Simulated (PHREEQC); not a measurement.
Make-up at 25 °C: 0.98 mol MgCl2 and 0.057 mol Na2B4O7 per kg of water. Closed to the air; pH follows from the charge balance.

Equilibrium calculation in PHREEQC: Pitzer model, pitzer.dat.

```tsv
quantity	before	after
pH	7.89	7.88
MgOH+ (mol/kgw)	5.53e-5	3.60e-5
SI of Brucite (Mg(OH)2)	-1.67	-1.95
SI of Bischofite (MgCl2:6H2O)	-4.96	-5.00
```

### Question
Which change was made?
(A) 0.059 mol/kgw NaHSO4 added
(B) Na2B4O7 left out
(C) temperature from 25 to 20 °C
(D) Na2B4O7 from 0.057 to 0.114 mol/kgw
(E) Na2B4O7 from 0.057 to 0.0057 mol/kgw

### Answer
C, temperature from 25 to 20 °C

Precipitation was switched off in this run. In brines, pH and single-ion activities rest on the MacInnes convention.
